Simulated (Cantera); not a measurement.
An isothermal, constant-pressure homogeneous reactor starts with CH4 : H2O = 1 : 1.3 (molar parts), at 1975 K and 13300 Pa. Integrator tolerance rtol = 1e-08.

Cantera simulation using GRI-Mech 3.0 (53 species, 325 reactions); the numbers are that mechanism's predictions, not measurements.

Problem. What does this change do: temperature 1975 to 1225 K?

Solution. 
| quantity | before | after |
|---|---|---|
| x(CH4) at 6.00 s | 1.03e-9 (gas-phase equilibrium 1.23e-9) | 0.434 (gas-phase equilibrium 6.12e-6) |
| x(H2O) at 6.00 s | 0.0649 (gas-phase equilibrium 0.0649) | 0.565 (gas-phase equilibrium 0.0576) |
| x(H2O2) at 6.00 s | 2.47e-12 (gas-phase equilibrium 2.47e-12) | <1e-12 (gas-phase equilibrium <1e-12) |
| x(OH) at 6.00 s | 2.79e-5 (gas-phase equilibrium 2.79e-5) | 5.35e-9 (gas-phase equilibrium 5.34e-10) |
| x(O) at 6.00 s | 9.25e-8 (gas-phase equilibrium 9.25e-8) | <1e-12 (gas-phase equilibrium <1e-12) |
| x(CH2O) at 6.00 s | 8.65e-9 (gas-phase equilibrium 8.65e-9) | 1.33e-7 (gas-phase equilibrium 1.01e-8) |
| x(CO) at 6.00 s | 0.227 (gas-phase equilibrium 0.227) | 7.35e-7 (gas-phase equilibrium 0.220) |
